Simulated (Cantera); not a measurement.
Source: NASA polynomial tables (part measured, part estimated), evaluated in Cantera. Values are per mole of reaction as written; species without (g) are pure solids or liquids, kept so even where they would boil at 1 bar.

Between 598 and 1598 K, where is each reaction favourable under standard conditions?
- 3 N₂O(g) + Cr ⇌ CrO₃(g) + 6 N(g)
- 8 N(g) + Cr₂O₃ ⇌ 2 CrN + 3 N₂O(g)
- N₂O(g) + 2 CrO₃(g) ⇌ 2 CrN + 7 O(g)


- 3 N₂O(g) + Cr ⇌ CrO₃(g) + 6 N(g): ΔG° is 1994 kJ at 598 K and 1461 kJ at 1598 K; it stays positive (K < 1). ΔH° is 2311 kJ and ΔS° 532 J/K at 1598 K.
- 8 N(g) + Cr₂O₃ ⇌ 2 CrN + 3 N₂O(g): ΔG° is -2288 kJ at 598 K and -1663 kJ at 1598 K; it stays negative (K > 1). ΔH° is -2672 kJ and ΔS° -631 J/K at 1598 K.
- N₂O(g) + 2 CrO₃(g) ⇌ 2 CrN + 7 O(g): ΔG° is 1735 kJ at 598 K and 1207 kJ at 1598 K; it stays positive (K < 1). ΔH° is 2077 kJ and ΔS° 544 J/K at 1598 K.
